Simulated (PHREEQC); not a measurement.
PHREEQC input (ion-association model, wateq4f.dat):

```
SOLUTION 1
  temp 25
  units mmol/kgw
  pH 7 charge
  S(6) 41
  Cu(2) 41
  Cl 2.2
  K 2.2
END
```

Output:

```
Initial solution 1.

-----------------------------Solution composition------------------------------

	Elements           Molality       Moles

	Cl                2.200e-03   2.200e-03
	Cu(2)             4.100e-02   4.100e-02
	K                 2.200e-03   2.200e-03
	S(6)              4.100e-02   4.100e-02

----------------------------Description of solution----------------------------

                                       pH  =   4.659      Charge balance
                                       pe  =   4.000
                        Activity of water  =   0.999
                 Ionic strength (mol/kgw)  =   9.732e-02
                       Mass of water (kg)  =   1.000e+00
                 Total alkalinity (eq/kg)  =  -2.627e-14
                       Temperature (°C)  =  25.00
                  Electrical balance (eq)  =  -5.629e-13
 Percent error, 100*(Cat-|An|)/(Cat+|An|)  =  -0.00
                               Iterations  =   9
                                  Total H  = 1.110125e+02
                                  Total O  = 5.567027e+01

----------------------------Distribution of species----------------------------

                                               Log       Log       Log    mole V
   Species          Molality    Activity  Molality  Activity     Gamma  cm³/mol

   H+              2.654e-05   2.194e-05    -4.576    -4.659    -0.083      0.00
   OH-             5.969e-10   4.558e-10    -9.224    -9.341    -0.117     (0)
   H2O             5.551e+01   9.988e-01     1.744    -0.001     0.000     18.07
Cl            2.200e-03
   Cl-             2.145e-03   1.643e-03    -2.669    -2.784    -0.116     (0)
   CuCl+           5.505e-05   4.246e-05    -4.259    -4.372    -0.113     (0)
   CuCl2           3.664e-08   3.747e-08    -7.436    -7.426     0.010     (0)
   CuCl3-          2.833e-13   2.185e-13   -12.548   -12.661    -0.113     (0)
   CuCl4-2         4.743e-18   1.800e-18   -17.324   -17.745    -0.421     (0)
Cu(2)         4.100e-02
   Cu+2            2.379e-02   9.598e-03    -1.624    -2.018    -0.394     (0)
   CuSO4           1.711e-02   1.750e-02    -1.767    -1.757     0.010     (0)
   CuCl+           5.505e-05   4.246e-05    -4.259    -4.372    -0.113     (0)
   Cu2(OH)2+2      2.226e-05   8.358e-06    -4.652    -5.078    -0.426     (0)
   CuOH+           5.667e-06   4.370e-06    -5.247    -5.359    -0.113     (0)
   Cu(OH)2         4.065e-07   4.158e-07    -6.391    -6.381     0.010     (0)
   CuCl2           3.664e-08   3.747e-08    -7.436    -7.426     0.010     (0)
   CuCl3-          2.833e-13   2.185e-13   -12.548   -12.661    -0.113     (0)
   Cu(OH)3-        1.457e-15   1.141e-15   -14.836   -14.943    -0.106     (0)
   CuCl4-2         4.743e-18   1.800e-18   -17.324   -17.745    -0.421     (0)
   Cu(OH)4-2       2.761e-23   1.036e-23   -22.559   -22.985    -0.426     (0)
H(0)          6.662e-21
   H2              3.331e-21   3.407e-21   -20.477   -20.468     0.010     (0)
K             2.200e-03
   K+              2.074e-03   1.589e-03    -2.683    -2.799    -0.116     (0)
   KSO4-           1.262e-04   9.968e-05    -3.899    -4.001    -0.102     (0)
O(0)          0.000e+00
   O2              0.000e+00   0.000e+00   -51.455   -51.446     0.010     (0)
S(6)          4.100e-02
   SO4-2           2.374e-02   8.928e-03    -1.625    -2.049    -0.425     (0)
   CuSO4           1.711e-02   1.750e-02    -1.767    -1.757     0.010     (0)
   KSO4-           1.262e-04   9.968e-05    -3.899    -4.001    -0.102     (0)
   HSO4-           2.447e-05   1.904e-05    -4.611    -4.720    -0.109     (0)

------------------------------Saturation indices-------------------------------

  Phase               SI** log IAP   log K(298 K,   1 atm)

  Antlerite         2.24     10.53    8.29  Cu3(OH)4SO4
  Atacamite        -0.18      7.16    7.34  Cu2(OH)3Cl
  Brochantite       2.49     17.83   15.34  Cu4(OH)6SO4
  Chalcanthite     -1.43     -4.07   -2.64  CuSO4:5H2O
  Cu(OH)2          -1.34      7.30    8.64  Cu(OH)2
  CuOCuSO4         -8.30      3.23   11.53  CuO:CuSO4
  CuSO4            -7.08     -4.07    3.01  CuSO4
  H2(g)           -17.32    -20.47   -3.15  H2
  H2O(g)           -1.51     -0.00    1.51  H2O
  Langite           1.04     17.83   16.79  Cu4(OH)6SO4:H2O
  Melanothallite  -11.32     -7.59    3.73  CuCl2
  O2(g)           -48.55    -51.45   -2.89  O2
  Tenorite         -0.32      7.30    7.62  CuO

**For a gas, SI = log10(fugacity). Fugacity = pressure * phi / 1 atm.
  For ideal gases, phi = 1.
```

This is a speciation only: nothing precipitates in the calculation. Saturation is exceeded, for instance for Antlerite, Brochantite; the values hold only as long as no solid forms. Rows of some solids may be left out of the saturation table. The pe isn't typed and stays at its default of 4, so the indices of metals, sulfur and redox gases mean little.
